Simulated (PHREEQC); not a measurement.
# Hard or scaling water: an equilibrium model

Consider water at 20 °C with 3.1 mmol/kgw MgCl2, 0.099 mmol/kgw Na2CO3 and 28 mmol/kgw KCl. Closed to the air; pH follows from the charge balance.

Model: ion-association model, wateq4f.dat, run in PHREEQC.

Problem. Give the saturation index SI = log(IAP/K) of Magnesite (MgCO3), Brucite (Mg(OH)2), before anything precipitates. Which could form?

Solution. Magnesite +0.19; Brucite -0.58. Supersaturated: Magnesite. (pH 9.70.)
